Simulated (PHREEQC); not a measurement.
Predominance of Al at 25 °C: total Al 3e-06 mol/kgw, in an inert sodium salt; pH is set by adding NaOH or an inert acid, and the ionic strength runs from 0.0010 to 0.14 mol/kgw over the map. No CO2 enters from the air. The second axis is log10 of total F in mol/kgw; Al is present as Al, under 0.21 atm of O2. Solids allowed: Gibbsite. Others were left out.  Each point names the form that holds most of the Al.

Equilibrium calculation in PHREEQC: ion-association model, wateq4f.dat.

```
log total F | pH from 1 to 13 in steps of 1
  -2.6 | E D D D D D D B A A A A A
 -3.02 | E E D D D D D B A A A A A
 -3.43 | F E D D D D B B A A A A A
 -3.85 | F E E D D D B B A A A A A
 -4.27 | F E E E E E B B A A A A A
 -4.68 | C F E E E B B B A A A A A
  -5.1 | C F F E E B B B A A A A A
 -5.52 | C C F F F B B B A A A A A
 -5.93 | C C C C B B B B A A A A A
 -6.35 | C C C C B B B B A A A A A
 -6.77 | C C C C B B B B A A A A A
 -7.18 | C C C C B B B B A A A A A
  -7.6 | C C C C B B B B A A A A A
```

Key: A = Al(OH)4-, B = Gibbsite (solid), C = Al+3, D = AlF3 (aq), E = AlF2+, F = AlF+2.

Phases and species missing from the database can't appear, and slow reactions may keep a real system off this map. Fluoro complexes past AlF4- and FeF3 are missing from the database.
